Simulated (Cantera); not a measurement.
Charge: 1 mol Al, 1.4 mol NH₃, 0.52 mol CO, equilibrated at 950 °C and 21.8 Torr.

Cantera equilibrium calculation (NASA polynomials, part measured and part estimated; ideal gas, pure solids and liquids). Candidate condensed phases: Al, AlN, Al₂O₃, C, C₆H₆, C₇H₈, C₈H₁₈, H₂O; 148 gas species. Mutual solubility and eutectic melting of coexisting phases are not modelled. The numbers say what is thermodynamically allowed, not how fast it happens.

Problem. What is the equilibrium state?

Solution. 
```json
{
  "x(H₂)": "0.848",
  "x(N₂)": "0.150",
  "x(CO)": "0.00125",
  "x(CH₄)": "0.000278",
  "x(HCN)": "3.42e-5",
  "x(H)": "1.63e-6",
  "x(NH₃)": "1.51e-6",
  "n(AlN(s))": "0.655 mol",
  "n(Al₂O₃(s))": "0.172 mol",
  "n(C(graphite))": "0.516 mol",
  "gas_amount": "2.475 mol",
  "log10 activity of Al(l) (absent)": "-6.74"
}
```
